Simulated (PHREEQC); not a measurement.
HCl is added in steps, without added water, to 1 kg of water holding 3.4 mmol/kgw KHCO3 and 0.043 mmol/kgw K2HPO4, at 25 °C. Oxygen is held at 0.21 atm. The system is closed to CO2. Precipitation was switched off in this run.

Base run: PHREEQC, ion-association model, wateq4f.dat. Each further column changes one thing. The table gives H2PO4- (mol/kgw).

| HCl added (mol) | base | Davies equation for every ion | metal-ligand complexes left out | all activity coefficients set to 1 | Debye-Hückel limiting law |
|---|---|---|---|---|---|
| 0 | 2.74e-6 | 2.74e-6 | 2.75e-6 | ___ | 2.72e-6 |
| 0.002125 | 3.91e-5 | 3.91e-5 | 3.91e-5 | ___ | 3.90e-5 |
| 0.00425 | 3.90e-5 | 3.90e-5 | 3.90e-5 | 3.84e-5 | 3.90e-5 |
| 0.006375 | 3.15e-5 | 3.16e-5 | 3.15e-5 | ___ | 3.17e-5 |
| 0.0085 | 2.65e-5 | 2.67e-5 | 2.65e-5 | ___ | 2.69e-5 |
| 0.01063 | 2.31e-5 | 2.32e-5 | 2.31e-5 | 2.10e-5 | 2.36e-5 |
| 0.01275 | 2.04e-5 | 2.06e-5 | 2.04e-5 | ___ | 2.10e-5 |
| 0.01487 | 1.84e-5 | 1.86e-5 | 1.84e-5 | ___ | 1.91e-5 |
| 0.017 | 1.67e-5 | 1.70e-5 | 1.67e-5 | ___ | 1.75e-5 |

Q: Fill in the missing entries.

A: 
- 0, all activity coefficients set to 1: 2.90e-6
- 0.002125, all activity coefficients set to 1: 3.95e-5
- 0.006375, all activity coefficients set to 1: 3.01e-5
- 0.0085, all activity coefficients set to 1: 2.47e-5
- 0.01275, all activity coefficients set to 1: 1.82e-5
- 0.01487, all activity coefficients set to 1: 1.61e-5
- 0.017, all activity coefficients set to 1: 1.44e-5

H3PO4, which wateq4f.dat lacks, is added to it with the constant of phreeqc.dat.
